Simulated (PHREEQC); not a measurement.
Dissolve 0.0061 mol/kgw Na2S, 0.0015 mol/kgw HCl and 0.0024 mol/kgw NaAsO2 at 25 °C. Closed to the air; pH follows from the charge balance.

Equilibrium calculation in PHREEQC: ion-association model, wateq4f.dat.

Task: The ionic strength comes out as 0.0150 mol/kgw. What activity coefficients do HAsO3-2, Na+, Cl-, AsS(OH)(HS)-, OH- get?

Result: HAsO3-2 0.61, Na+ 0.89, Cl- 0.88, AsS(OH)(HS)- 0.89, OH- 0.88.

Precipitation was switched off in this run. The database's pK near 12.9 for HS-/S-2 is now thought far too low, so its S-2 is overstated. The polysulfide entries of wateq4f.dat were taken out for this run.
